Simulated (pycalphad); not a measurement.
An equivalent pycalphad script:

```python
from pycalphad import Database, equilibrium, calculate, variables as v
import numpy as np
db = Database('COST507.tdb')
comps = ['CU', 'MG', 'VA']
phases = ['CUMG2', 'FCC_A1', 'HCP_A3', 'LAVES_C15', 'LIQUID']
from pycalphad.mapping import BinaryStrategy
m = BinaryStrategy(db, comps, phases, {v.X('MG'): (0, 1, 0.02), v.T: (350, 1600, 10), v.P: 101325, v.N: 1})
m.do_map()
```

Source of the numbers: pycalphad with the COST 507 light-alloy database (1999); pressure 1 atm. No gas phase is included, though pure Mg would boil below 1600 K. These are 1990s assessments: newer ones move some temperatures and phases. Kinetics are ignored, which matters at the lower temperatures.

Three-phase equilibria found:

```tsv
type	reaction on cooling	T (K)	Mg in phase 1 (at.%)	Mg in phase 2 (at.%)	Mg in phase 3 (at.%)
eutectic	LIQUID → FCC_A1 + LAVES_C15	998.6	7.0	20.9	31.2
eutectic	LIQUID → LAVES_C15 + CUMG2	825.5	35.7	59.5	66.7
eutectic	LIQUID → CUMG2 + HCP_A3	759.7	66.7	83.8	99.95
```

Phases 1 to 3 are ordered by rising Mg content. The map covers 350 K to 1600 K; reactions that its mapper missed or could not classify are not listed.

Database names, with the compositions (at.%) that they take in these runs: LAVES_C15: Cu 64-69 Mg 31-36; CUMG2: Mg 67 Cu 33. FCC_A1 is fcc; HCP_A3 is hcp.
